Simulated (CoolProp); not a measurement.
R1234yf at 293.15 K and 1.18 MPa is throttled through a valve to 0.172 MPa with no heat exchange. Each further row changes one setting.

The numbers come from the reference Helmholtz-energy equation of state, Lemmon 2022 in CoolProp.

```csv
case,temperature change (K),final phase,final density (kg/m³)
as stated,-36.7,…,34.9
outlet pressure 0.0516 MPa,…,…,…
outlet pressure 0.224 MPa,…,"two-phase, vapour fraction 0.232",52.9
```

Problem. Some entries are withheld; supply them.

Solution. 
- as stated, final phase: two-phase, vapour fraction 0.277
- outlet pressure 0.0516 MPa, temperature change (K): -63.8
- outlet pressure 0.0516 MPa, final phase: two-phase, vapour fraction 0.431
- outlet pressure 0.0516 MPa, final density (kg/m³): 7.35
- outlet pressure 0.224 MPa, temperature change (K): -29.7
